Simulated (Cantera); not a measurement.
**Equilibrium for silicon oxide and oxynitride deposition: SiH2Cl2 + O3 + N2**

Feed: 1 mol SiH2Cl2, a varied amount of O3, 29 mol N2, held at 0.133 bar.

Method: chemical equilibrium by Gibbs-energy minimisation in Cantera with the NASA 1993 tables (ideal gas, pure condensed phases). Candidate condensed phases: H2O, NH4Cl, Si, SiO2, Si2N2O, Si3N4; 47 gas species. N2 is the only nitrogen source here; it is nearly inert below about 1500 K, so the nitride shown seldom forms there in practice. Mutual solubility and eutectic melting of coexisting phases are not modelled. The tables' values for SiCl3 are old estimates. The tables hold silica as quartz up to 1696 K and as liquid above; real silica turns to tridymite and cristobalite and melts near 1996 K. The numbers say what is thermodynamically allowed, not how fast it happens.

Stable condensed phases:

```
T in °C \ n(O3) in mol
         0.12  0.2 0.32 0.51 0.82  1.3  2.1  3.3  5.3
   1675     A    A    B    B    B    B    B    B    B
   1600     C    A    B    B    B    B    B    B    B
   1525     C    C    B    B    B    B    B    B    B
   1450     C    D    D    B    B    B    B    B    B
   1375     C    D    D    D    B    B    B    B    B
   1300     C    D    D    D    B    B    B    B    B
   1225     E    D    D    D    B    B    B    B    B
   1150     E    D    D    D    B    B    B    B    B
   1075     E    D    D    D    B    B    B    B    B
   1000     E    D    D    D    B    B    B    B    B
    925     E    D    D    D    B    B    B    B    B
    850     E    D    D    D    B    B    B    B    B
```

A: gas only; B: SiO2; C: Si2N2O; D: SiO2 + Si2N2O; E: Si2N2O + Si3N4.
